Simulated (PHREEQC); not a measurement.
PHREEQC input (ion-association model, wateq4f.dat):

```
SOLUTION_SPECIES
  PO4-3 + 3H+ = H3PO4  # constants of phreeqc.dat
    -log_k 21.721
    -delta_h -10.1 kJ
SOLUTION 1
  temp 25
  units mol/kgw
  pH 7 charge
  F 0.124
  Na 0.12
  P 0.0076
END
```

Output (species under 1e-12 mol/kgw left out):

```
Initial solution 1.

-----------------------------Solution composition------------------------------

	Elements           Molality       Moles

	F                 1.240e-01   1.240e-01
	Na                1.200e-01   1.200e-01
	P                 7.600e-03   7.600e-03

----------------------------Description of solution----------------------------

                                       pH  =   4.166      Charge balance
                                       pe  =   4.000
                        Activity of water  =   0.996
                 Ionic strength (mol/kgw)  =   1.161e-01
                       Mass of water (kg)  =   1.000e+00
                 Total alkalinity (eq/kg)  =  -1.160e-02
                       Temperature (°C)  =  25.00
                  Electrical balance (eq)  =  -7.156e-13
 Percent error, 100*(Cat-|An|)/(Cat+|An|)  =  -0.00
                               Iterations  =   9
                                  Total H  = 1.110392e+02
                                  Total O  = 5.553662e+01

----------------------------Distribution of species----------------------------

                                               Log       Log       Log    mole V
   Species          Molality    Activity  Molality  Activity     Gamma  cm³/mol

   H+              8.336e-05   6.830e-05    -4.079    -4.166    -0.087      0.00
   OH-             1.946e-10   1.460e-10    -9.711    -9.836    -0.125     (0)
   H2O             5.551e+01   9.958e-01     1.744    -0.002     0.000     18.07
F             1.240e-01
   F-              1.053e-01   7.897e-02    -0.978    -1.103    -0.125     (0)
   HF              7.876e-03   8.089e-03    -2.104    -2.092     0.012     (0)
   NaF             3.973e-03   4.080e-03    -2.401    -2.389     0.012     (0)
   HF2-            3.268e-03   2.451e-03    -2.486    -2.611    -0.125     (0)
   H2F2            1.660e-04   1.705e-04    -3.780    -3.768     0.012     (0)
Na            1.200e-01
   Na+             1.160e-01   8.979e-02    -0.935    -1.047    -0.111     (0)
   NaF             3.973e-03   4.080e-03    -2.401    -2.389     0.012     (0)
   NaHPO4-         1.198e-06   9.335e-07    -5.922    -6.030    -0.108     (0)
P             7.600e-03
   H2PO4-          7.527e-03   5.865e-03    -2.123    -2.232    -0.108     (0)
   H3PO4           5.742e-05   5.897e-05    -4.241    -4.229     0.012     (0)
   HPO4-2          1.488e-05   5.332e-06    -4.827    -5.273    -0.446     (0)
   NaHPO4-         1.198e-06   9.335e-07    -5.922    -6.030    -0.108     (0)

------------------------------Saturation indices-------------------------------

  Phase               SI** log IAP   log K(298 K,   1 atm)

  H2(g)           -16.33    -19.48   -3.15  H2
  H2O(g)           -1.51     -0.00    1.51  H2O
  O2(g)           -50.53    -53.42   -2.89  O2

**For a gas, SI = log10(fugacity). Fugacity = pressure * phi / 1 atm.
  For ideal gases, phi = 1.
```

No solid was allowed to form. H3PO4, which wateq4f.dat lacks, is added to it with the constant of phreeqc.dat. Rows of some solids may be left out of the saturation table. The pe isn't typed and stays at its default of 4, so the indices of metals, sulfur and redox gases mean little.
